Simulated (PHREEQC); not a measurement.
PHREEQC input (ion-association model, wateq4f.dat):

```
SOLUTION 1
  temp 71
  units mmol/kgw
  pH 7 charge
  S(6) 96
  Mn(2) 49
END
```

Output (species under 1e-12 mol/kgw left out):

```
Initial solution 1.

-----------------------------Solution composition------------------------------

	Elements           Molality       Moles

	Mn(2)             4.900e-02   4.900e-02
	S(6)              9.600e-02   9.600e-02

----------------------------Description of solution----------------------------

                                       pH  =   1.563      Charge balance
                                       pe  =   4.000
                        Activity of water  =   0.997
                 Ionic strength (mol/kgw)  =   1.414e-01
                       Mass of water (kg)  =   1.000e+00
                 Total alkalinity (eq/kg)  =  -9.400e-02
                       Temperature (°C)  =  71.00
                  Electrical balance (eq)  =   4.503e-15
 Percent error, 100*(Cat-|An|)/(Cat+|An|)  =   0.00
                               Iterations  =   9
                                  Total H  = 1.111064e+02
                                  Total O  = 5.589022e+01

----------------------------Distribution of species----------------------------

                                               Log       Log       Log    mole V
   Species          Molality    Activity  Molality  Activity     Gamma  cm³/mol

   H+              3.428e-02   2.733e-02    -1.465    -1.563    -0.098      0.00
   OH-             8.255e-12   5.902e-12   -11.083   -11.229    -0.146     (0)
   H2O             5.551e+01   9.973e-01     1.744    -0.001     0.000     18.44
Mn(2)         4.900e-02
   Mn+2            2.996e-02   9.960e-03    -1.523    -2.002    -0.478     (0)
   MnSO4           1.904e-02   1.967e-02    -1.720    -1.706     0.014     (0)
   MnOH+           3.236e-10   2.406e-10    -9.490    -9.619    -0.129     (0)
S(6)          9.600e-02
   HSO4-           5.972e-02   4.387e-02    -1.224    -1.358    -0.134     (0)
   MnSO4           1.904e-02   1.967e-02    -1.720    -1.706     0.014     (0)
   SO4-2           1.723e-02   5.193e-03    -1.764    -2.285    -0.521     (0)

------------------------------Saturation indices-------------------------------

  Phase               SI** log IAP   log K(344 K,   1 atm)

  Birnessite      -31.35     12.25   43.60  MnO2
  H2(g)           -11.13    -14.45   -3.32  H2
  H2O(g)           -0.48     -0.00    0.48  H2O
  Hausmannite     -36.67     14.50   51.17  Mn3O4
  Manganite       -18.65      6.69   25.34  MnOOH
  MnSO4            -5.44     -4.29    1.15  MnSO4
  Nsutite         -30.31     12.25   42.56  MnO2
  O2(g)           -47.53    -50.62   -3.09  O2
  Pyrochroite     -14.08      1.12   15.20  Mn(OH)2
  Pyrolusite      -22.75     12.25   35.00  MnO2

**For a gas, SI = log10(fugacity). Fugacity = pressure * phi / 1 atm.
  For ideal gases, phi = 1.
```

Precipitation was switched off in this run. Away from 25 °C the constants follow the database's enthalpies or fits; those with neither stay at their 25 °C values. Rows of some solids may be left out of the saturation table. The pe isn't typed and stays at its default of 4, so the indices of metals, sulfur and redox gases mean little. Solids whose constants lack an enthalpy keep their 25 °C log K in the table.
